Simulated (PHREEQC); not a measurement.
Solution (50 °C): 0.022 mol KH2PO4 and 0.0022 mol HF per kg of water. Closed to the air; pH follows from the charge balance.

Equilibrium calculation in PHREEQC: ion-association model, wateq4f.dat.

Each row changes one thing in this solution. Precipitation was switched off in this run.

```tsv
case	pH	ionic strength (mol/kgw)	H2PO4- (mol/kgw)	F- (mol/kgw)	H3PO4 (mol/kgw)	HF (mol/kgw)
as made	3.53	0.0223	0.0209	0.00136	0.00104	0.000827
KH2PO4 from 0.022 to 0.033 mol/kgw	3.62	0.0333	0.0318	0.00149	0.00123	0.000703
HF from 0.0022 to 0.0033 mol/kgw	3.40	0.0225	0.0206	0.00180	0.00137	0.00147
KH2PO4 from 0.022 to 0.11 mol/kgw	3.93	0.110	0.108	0.00182	0.00184	0.000370
KH2PO4 from 0.022 to 0.0044 mol/kgw	3.26	0.00499	0.00400	0.000984	0.000396	0.00120
0.00096 mol/kgw CO2 added	3.53	0.0223	0.0209	0.00136	0.00104	0.000827
diluted 5-fold with water	3.76	0.00459	0.00426	0.000317	0.000133	0.000122
temperature from 50 to 45 °C	3.50	0.0224	0.0209	0.00138	0.00104	0.000805
```

Complexes and solids missing from the database can't appear. H3PO4, which wateq4f.dat lacks, is added to it with the constant of phreeqc.dat. Constants without temperature data keep their 25 °C values here.
